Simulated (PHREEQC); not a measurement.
0.011 g of hydrous ferric oxide (600 m²/g; 0.2 weak and 0.005 strong sites per Fe, Dzombak-Morel constants, diffuse double layer) in 1 kg of water with 0.3 mol/kgw of an inert sodium salt and 2.4e-07 mol/kgw CuCl2, 2.5e-08 mol/kgw Na2HAsO4 and 8.8e-08 mol/kgw NaH2PO4, at 25 °C; the pH is set by adding NaOH or the inert anion's acid. O2 is buffered at 0.21 atm. CO2 from the air is kept out. No solid was allowed to form.

Base run: PHREEQC, ion-association model, wateq4f.dat. Each further column changes one thing. The table gives As sorbed (%).

```json
[
 {"pH": "4", "base": "99.9", "no electrostatic term (-no_edl)": "73.8", "background salt from 0.3 to 0.03 mol/kgw": "100.0", "oxide from 0.011 to 0.055 g/kgw": "100.0"},
 {"pH": "4.67", "base": "99.9", "no electrostatic term (-no_edl)": "74.7", "background salt from 0.3 to 0.03 mol/kgw": "100.0", "oxide from 0.011 to 0.055 g/kgw": "100.0"},
 {"pH": "5.33", "base": "99.9", "no electrostatic term (-no_edl)": "77.4", "background salt from 0.3 to 0.03 mol/kgw": "100.0", "oxide from 0.011 to 0.055 g/kgw": "100.0"},
 {"pH": "6", "base": "99.9", "no electrostatic term (-no_edl)": "83.8", "background salt from 0.3 to 0.03 mol/kgw": "100.0", "oxide from 0.011 to 0.055 g/kgw": "100.0"},
 {"pH": "6.67", "base": "99.9", "no electrostatic term (-no_edl)": "89.9", "background salt from 0.3 to 0.03 mol/kgw": "100.0", "oxide from 0.011 to 0.055 g/kgw": "100.0"},
 {"pH": "7.33", "base": "99.8", "no electrostatic term (-no_edl)": "92.9", "background salt from 0.3 to 0.03 mol/kgw": "99.9", "oxide from 0.011 to 0.055 g/kgw": "100.0"},
 {"pH": "8", "base": "98.8", "no electrostatic term (-no_edl)": "?", "background salt from 0.3 to 0.03 mol/kgw": "99.4", "oxide from 0.011 to 0.055 g/kgw": "99.8"},
 {"pH": "8.67", "base": "93.3", "no electrostatic term (-no_edl)": "99.4", "background salt from 0.3 to 0.03 mol/kgw": "93.1", "oxide from 0.011 to 0.055 g/kgw": "98.5"},
 {"pH": "9.33", "base": "72.1", "no electrostatic term (-no_edl)": "99.7", "background salt from 0.3 to 0.03 mol/kgw": "55.7", "oxide from 0.011 to 0.055 g/kgw": "?"},
 {"pH": "10", "base": "35.0", "no electrostatic term (-no_edl)": "99.8", "background salt from 0.3 to 0.03 mol/kgw": "12.7", "oxide from 0.011 to 0.055 g/kgw": "71.9"},
 {"pH": "10.67", "base": "10.2", "no electrostatic term (-no_edl)": "99.7", "background salt from 0.3 to 0.03 mol/kgw": "2.0", "oxide from 0.011 to 0.055 g/kgw": "35.3"},
 {"pH": "11.33", "base": "2.0", "no electrostatic term (-no_edl)": "99.4", "background salt from 0.3 to 0.03 mol/kgw": "?", "oxide from 0.011 to 0.055 g/kgw": "9.2"},
 {"pH": "12", "base": "0.4", "no electrostatic term (-no_edl)": "97.8", "background salt from 0.3 to 0.03 mol/kgw": "0.0", "oxide from 0.011 to 0.055 g/kgw": "?"}
]
```

Some entries are withheld; supply them.


- 8, no electrostatic term (-no_edl): 97.9
- 9.33, oxide from 0.011 to 0.055 g/kgw: 92.5
- 11.33, background salt from 0.3 to 0.03 mol/kgw: 0.3
- 12, oxide from 0.011 to 0.055 g/kgw: 1.7

H3PO4, which wateq4f.dat lacks, is added to it with the constant of phreeqc.dat. The database has no phosphate complexes of Cu. The database has no arsenate complexes of Cu. The database's constant for dissolved Cu(OH)2 is higher than later reviews accept.
